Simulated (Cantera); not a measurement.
Standard-state values (1 bar) from the NASA 1993 polynomials, evaluated with Cantera. Values are per mole of reaction as written; species without (g) are pure solids or liquids, kept so even where they would boil at 1 bar. TiO: taken at fixed stoichiometry.

Q: Between 1150 and 2350 K, where is each reaction favourable under standard conditions?
- 3 Ti3O5 ⇌ TiO(g) + 2 Ti4O7
- 2 TiO + H2(g) ⇌ H2O2(g) + 2 Ti

A: 
- 3 Ti3O5 ⇌ TiO(g) + 2 Ti4O7: ΔG° is 412 kJ at 1150 K and 237 kJ at 2350 K; it stays positive (K < 1). ΔH° is 467 kJ and ΔS° 98 J/K at 2350 K.
- 2 TiO + H2(g) ⇌ H2O2(g) + 2 Ti: ΔG° is 853 kJ at 1150 K and 791 kJ at 2350 K; it stays positive (K < 1). ΔH° is 850 kJ and ΔS° 25 J/K at 2350 K.
